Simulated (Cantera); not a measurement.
# Dilute partial oxidation

An isothermal, constant-pressure homogeneous reactor starts with 0.219 % C₂H₆, 0.229 % O₂, 99.6 % N₂, equivalence ratio 3.3, at 1375 K and 0.859 atm.

Computed with Cantera and GRI-Mech 3.0 (53 species, 325 reactions).

| t (s) | x C₂H₆ | x O₂ | x H₂ | x CO | x C₂H₄ |
|---|---|---|---|---|---|
| 0.000200 | 0.00213 | 0.00229 | 2.46e-5 | 1.39e-7 | 2.99e-5 |
| 0.000693 | 0.00158 | 0.00224 | 0.000478 | 1.34e-5 | 0.000514 |
| 0.00240 | 0.000193 | 0.00178 | 0.00207 | 0.000380 | 0.00123 |
| 0.00833 | 6.93e-6 | 0.000505 | 0.00323 | 0.00172 | 0.000156 |
| 0.0289 | 2.97e-6 | 0.000172 | 0.00327 | 0.00201 | 3.68e-5 |
| 0.100 | 1.06e-6 | 6.03e-5 | 0.00324 | 0.00210 | 1.31e-5 |
| 0.347 | 2.83e-7 | 1.81e-5 | 0.00323 | 0.00212 | 5.41e-6 |
| 1.20 | 6.51e-8 | 4.00e-6 | 0.00324 | 0.00212 | 3.28e-6 |
| 4.16 | 2.95e-8 | 2.92e-7 | 0.00326 | 0.00210 | 2.96e-6 |
| 14.4 | 2.65e-8 | 1.33e-10 | 0.00334 | 0.00205 | 2.98e-6 |
| 50.0 | 2.40e-8 | <1e-12 | 0.00349 | 0.00199 | 3.05e-6 |
x: mole fraction; the columns are a selection and need not sum to one.

Equilibrium at this temperature and pressure: C₂H₆ <1e-12, O₂ <1e-12, H₂ 0.00638, CO 0.00430, C₂H₄ <1e-12 (gas phase only).
